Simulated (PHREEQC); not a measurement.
**Arsenic or selenium liquor (model solution)**

Make-up at 25 °C: 0.025 mol/kgw NaAsO2, 0.00097 mol/kgw NaHCO3 and 0.039 mol/kgw NaCl. Closed to the air; pH follows from the charge balance.

Equilibrium calculation in PHREEQC: ion-association model, wateq4f.dat.

This is a speciation only: nothing precipitates in the calculation.

Question: What pH does the model give?

Answer: pH 10.40.

Question: In which forms is C present?

Answer: CO3-2 50 %, NaCO3- 26 %, HCO3- 23 %, NaHCO3 0.5 % of the C.
